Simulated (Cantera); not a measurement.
## TEOS + O3 + N2 (silicon oxide and oxynitride deposition)

A closed system holds: 1 mol TEOS, 0.12 mol O3, 140 mol N2.

Equilibrium computed with Cantera from the NASA thermochemical tables; the gas is ideal and each condensed phase is pure. Candidate condensed phases: C, C6H6, C7H8, C8H18, H2O, Si, SiC, SiO2, Si2N2O, Si3N4; 151 gas species. The feed counts by its element totals alone. N2 is the only nitrogen source here; it is nearly inert below about 1500 K, so the nitride shown seldom forms there in practice. Mutual solubility and eutectic melting of coexisting phases are not modelled. The tables hold silica as quartz up to 1696 K and as liquid above; real silica turns to tridymite and cristobalite and melts near 1996 K. Kinetics and transport are ignored.

Stable condensed phases:

```
T in °C \ P in Pa
              5     17     59    210    710   2400   8400  29000 100000
   1152       A      A      A      A      B      B      B      B      B
   1052       A      A      B      B      B      B      B      B      B
    952       B      B      B      B      B      B      B      B      C
    852       B      B      B      B      B      B      C      D      D
    752       B      B      B      B      C      D      D      D      D
    652       B      C      D      D      D      D      D      D      D
    552       D      D      D      D      D      D      D      D      D
    452       D      D      D      D      D      D      D      D      D
    352       D      D      D      D      D      D      D      D      D
    252       D      D      D      D      D      D      D      D      D
```

A: C + SiC; B: C + Si2N2O; C: C + SiO2 + Si2N2O; D: C + SiO2.
